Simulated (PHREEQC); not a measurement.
Part of a PHREEQC output (ion-association model, phreeqc.dat) (species under 1e-09 mol/kgw left out):

```
Initial solution 1.

-----------------------------Solution composition------------------------------

	Elements           Molality       Moles

	C(4)              2.996e-02   2.996e-02
	N(-3)             9.900e-04   9.900e-04
	Na                5.800e-02   5.800e-02

----------------------------Description of solution----------------------------

                                       pH  =  10.888      Charge balance
                                       pe  =   4.000
    Specific Conductance (µS/cm,  25°C)  = 4579
                        Density (g/cm³)  =   1.00026
                               Volume (L)  =   1.00291
                        Activity of water  =   0.999
                 Ionic strength (mol/kgw)  =   6.948e-02
                       Mass of water (kg)  =   1.000e+00
                 Total alkalinity (eq/kg)  =   5.899e-02
                       Total CO2 (mol/kg)  =   2.996e-02
                       Temperature (°C)  =  25.00
                  Electrical balance (eq)  =  -1.046e-12
 Percent error, 100*(Cat-|An|)/(Cat+|An|)  =  -0.00
                               Iterations  =   8
                                  Total H  = 1.110193e+02
                                  Total O  = 5.559709e+01

----------------------------Distribution of species----------------------------

                                               Log       Log       Log    mole V
   Species          Molality    Activity  Molality  Activity     Gamma  cm³/mol

   OH-             9.897e-04   7.804e-04    -3.005    -3.108    -0.103     -3.81
   H2O             5.551e+01   9.986e-01     1.744    -0.001     0.000     18.07
C(4)          2.996e-02
   CO3-2           1.929e-02   8.297e-03    -1.715    -2.081    -0.366     -4.36
   NaCO3-          7.788e-03   6.247e-03    -2.109    -2.204    -0.096     -0.49
   HCO3-           2.830e-03   2.292e-03    -2.548    -2.640    -0.092     25.06
   NaHCO3          5.127e-05   5.210e-05    -4.290    -4.283     0.007      1.80
   CO2             6.576e-08   6.682e-08    -7.182    -7.175     0.007     34.43
N(-3)         9.900e-04
   NH3             9.614e-04   9.769e-04    -3.017    -3.010     0.007     24.42
   NH4+            2.864e-05   2.220e-05    -4.543    -4.654    -0.111     18.14
Na            5.800e-02
   Na+             5.016e-02   4.043e-02    -1.300    -1.393    -0.094     -1.16
   NaCO3-          7.788e-03   6.247e-03    -2.109    -2.204    -0.096     -0.49
   NaHCO3          5.127e-05   5.210e-05    -4.290    -4.283     0.007      1.80

------------------------------Saturation indices-------------------------------

  Phase               SI** log IAP   log K(298 K,   1 atm)

  CO2(g)           -5.71     -7.18   -1.47  CO2
  H2(g)           -29.82    -32.93   -3.10  H2
  H2O(g)           -1.50     -0.00    1.50  H2O
  NH3(g)           -4.81     -3.01    1.80  NH3
  O2(g)           -23.64    -26.53   -2.89  O2

**For a gas, SI = log10(fugacity). Fugacity = pressure * phi / 1 atm.
  For ideal gases, phi = 1.
```

### Question
What share of the N does its main species hold, and what mean charge does dissolved N carry?

### Answer
NH3 holds 97 % of the N; over all its species the charge per N is 0.03.

No solid was allowed to form. Rows of some solids may be left out of the saturation table. The pe isn't typed and stays at its default of 4, so the indices of metals, sulfur and redox gases mean little.
